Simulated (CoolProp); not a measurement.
A single-stage vapour-compression cycle with the fluid: evaporating at 244.15 K (dew point), condensing at 271.15 K (bubble point), superheat 2 K, subcooling 8 K, compressor efficiency 0.85, no pressure losses. The same conditions are run with several fluids, on thermodynamics alone (safety and materials aside).

Computed with CoolProp (reference Helmholtz-energy equation of state of each fluid (R1123: Akasaka 2020; ethylene: Smukala 2000; R1233zd(E): Akasaka 2022; sulfur hexafluoride: Guder 2009; propylene: Lemmon 2013; R236FA: Pan 2012)).

Q: Rank R1123, ethylene, R1233zd(E), sulfur hexafluoride, propylene, R236FA by cooling COP, highest first.

A: R1233zd(E) (7.40), R236FA (7.33), propylene (7.24), R1123 (7.08), sulfur hexafluoride (6.91), ethylene (5.87)

| fluid | pressure ratio | discharge temperature (K) | refrigerating effect (kJ/kg) | volumetric capacity (kJ/m³) |
|---|---|---|---|---|
| R1123 | 2.46 | 285.8 | 175 | 3240 |
| ethylene | 1.97 | 293.8 | 268 | 9840 |
| R1233zd(E) | 3.92 | 284.3 | 196 | 143 |
| sulfur hexafluoride | 2.32 | 275.6 | 84.6 | 3490 |
| propylene | 2.50 | 288.0 | 376 | 1810 |
| R236FA | 3.61 | 275.5 | 152 | 316 |
